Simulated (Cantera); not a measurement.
A closed system holds: 1 mol SiC, a varied amount of H2, held at 13.0 mbar.

Method: chemical equilibrium by Gibbs-energy minimisation in Cantera with the NASA 1993 tables (ideal gas, pure condensed phases). Candidate condensed phases: C, C6H6, C7H8, C8H18, Si, SiC; 87 gas species. Equilibrium is a limit: real reactors are often held back by kinetics, nucleation or transport.

**Question.** What condenses at these points (T in °C, n(H2) in mol): (1827, 0.94); (2052, 0.051); (2427, 0.78); (2427, 0.45); (2352, 0.45); (2352, 0.78)?

**Answer.** 
```
T (°C)  n(H2) in mol  condensed phases  Si condensed (%)
------  ------------  ----------------  ----------------
1827            0.94               SiC              99.9
2052           0.051           C + SiC              99.9
2427            0.78                 C               0.0
2427            0.45                 C               0.0
2352            0.45           C + SiC              49.3
2352            0.78           C + SiC              12.1
```
